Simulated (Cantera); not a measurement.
Cantera with NASA thermochemical tables; ideal gases at 1 bar, condensed phases pure. Values are per mole of reaction as written; species without (g) are pure solids or liquids, kept so even where they would boil at 1 bar.

Fe2(SO4)3 → Fe2O3 + 3 S + 9 O(g), with ΔH° = 4000.5 kJ and ΔS° = 1326.2 J/K at 300 K.

**Question.** How far is the shortcut ΔG° ≈ ΔH°(300 K) − T·ΔS°(300 K) from the full temperature-dependent value at 375, 450, 525, 600, 675, 750, 825, 900, 975 K?

**Answer.** 
```
T (K)  shortcut (kJ)  full (kJ)  difference (kJ)  difference in log10 K              condensed phases
-----  -------------  ---------  ---------------  ---------------------  ----------------------------
375           3503.1     3502.3              0.9                  -0.12  Fe2(SO4)3(s), Fe2O3(s), S(s)
450           3403.7     3399.4              4.3                  -0.49  Fe2(SO4)3(s), Fe2O3(s), S(l)
525           3304.2     3295.0              9.2                  -0.92  Fe2(SO4)3(s), Fe2O3(s), S(l)
600           3204.7     3189.5             15.2                  -1.33  Fe2(SO4)3(s), Fe2O3(s), S(l)
675           3105.3     3083.3             22.0                  -1.70  Fe2(SO4)3(s), Fe2O3(s), S(l)
750           3005.8     2976.6             29.2                  -2.03  Fe2(SO4)3(s), Fe2O3(s), S(l)
825           2906.3     2869.5             36.8                  -2.33  Fe2(SO4)3(s), Fe2O3(s), S(l)
900           2806.9     2762.1             44.7                  -2.60  Fe2(SO4)3(s), Fe2O3(s), S(l)
975           2707.4     2654.4             53.0                  -2.84  Fe2(SO4)3(s), Fe2O3(s), S(l)
```
The shortcut ignores heat capacities and the phase changes listed.
